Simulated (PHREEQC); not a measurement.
PHREEQC input (ion-association model, phreeqc.dat):

```
SOLUTION 1
  temp 75
  units mmol/kgw
  pH 7 charge
  N(5) 10.5
  Al 3.5
END
```

Output (species under 1e-12 mol/kgw left out):

```
Initial solution 1.

-----------------------------Solution composition------------------------------

	Elements           Molality       Moles

	Al                3.500e-03   3.500e-03
	N(5)              1.050e-02   1.050e-02

----------------------------Description of solution----------------------------

                                       pH  =   3.205      Charge balance
                                       pe  =   4.000
    Specific Conductance (µS/cm,  75°C)  = 3061
                        Density (g/cm³)  =   0.97539
                               Volume (L)  =   1.02600
                        Activity of water  =   1.000
                 Ionic strength (mol/kgw)  =   1.969e-02
                       Mass of water (kg)  =   1.000e+00
                 Total alkalinity (eq/kg)  =  -3.125e-16
                       Temperature (°C)  =  75.00
                  Electrical balance (eq)  =   6.545e-16
 Percent error, 100*(Cat-|An|)/(Cat+|An|)  =   0.00
                               Iterations  =  12
                                  Total H  = 1.110139e+02
                                  Total O  = 5.553843e+01

----------------------------Distribution of species----------------------------

                                               Log       Log       Log    mole V
   Species          Molality    Activity  Molality  Activity     Gamma  cm³/mol

   H+              7.093e-04   6.242e-04    -3.149    -3.205    -0.056      0.00
   OH-             3.844e-10   3.287e-10    -9.415    -9.483    -0.068     -4.25
   H2O             5.551e+01   9.997e-01     1.744    -0.000     0.000     18.48
Al            3.500e-03
   Al+3            2.897e-03   9.161e-04    -2.538    -3.038    -0.500    -45.45
   AlOH+2          4.975e-04   2.782e-04    -3.303    -3.556    -0.252    -29.59
   Al(OH)2+        1.055e-04   9.123e-05    -3.977    -4.040    -0.063     (0)
   Al(OH)3         2.936e-07   2.949e-07    -6.532    -6.530     0.002     (0)
   Al(OH)4-        3.627e-09   3.120e-09    -8.440    -8.506    -0.065     (0)
N(5)          1.050e-02
   NO3-            1.050e-02   8.950e-03    -1.979    -2.048    -0.069     32.16

------------------------------Saturation indices-------------------------------

  Phase               SI** log IAP   log K(348 K,   1 atm)

  Al(OH)3(a)       -1.43      6.58    8.01  Al(OH)3
  Gibbsite          0.87      6.58    5.71  Al(OH)3
  H2(g)           -14.61    -17.74   -3.13  H2
  H2O(g)           -0.42     -0.00    0.42  H2O
  O2(g)           -39.97    -43.07   -3.10  O2

**For a gas, SI = log10(fugacity). Fugacity = pressure * phi / 1 atm.
  For ideal gases, phi = 1.
```

No solid was allowed to form. Saturation is exceeded, for instance for Gibbsite (slow to form); the values hold only as long as no solid forms. Away from 25 °C the constants follow the database's enthalpies or fits; those with neither stay at their 25 °C values. Rows of some solids may be left out of the saturation table. The pe isn't typed and stays at its default of 4, so the indices of metals, sulfur and redox gases mean little. The printed conductance leaves out ions that have no diffusion coefficient in the database. Solids whose constants lack an enthalpy keep their 25 °C log K in the table.
